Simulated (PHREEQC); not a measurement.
Model water analysis in mg/L, 20 °C, pH 3.5, pe 11.9:

```tsv
constituent	mg/L
Na	129
K	2.95
Ca	1010
Mg	19.2
Cl	154
S(6) as SO4	2470
Fe(3)	11
N(5) as NO3	7.31
Ba	1.08
```

Valence states are taken as typed.

All values are PHREEQC results (ion-association model, wateq4f.dat), not measurements.

**Question.** Give the saturation index SI = log(IAP/K) of Jarosite-Na (NaFe3(SO4)2(OH)6), Jarosite-K (KFe3(SO4)2(OH)6), Hematite (Fe2O3), Epsomite (MgSO4:7H2O), Fe(OH)3(a) (Fe(OH)3), Barite (BaSO4), before anything precipitates. Which could form?

**Answer.** Jarosite-Na +1.47; Jarosite-K +3.58; Hematite +12.85; Epsomite -3.66; Fe(OH)3(a) -0.28; Barite +2.02. Supersaturated: Jarosite-Na, Jarosite-K, Hematite, Barite. (pH 3.50.)
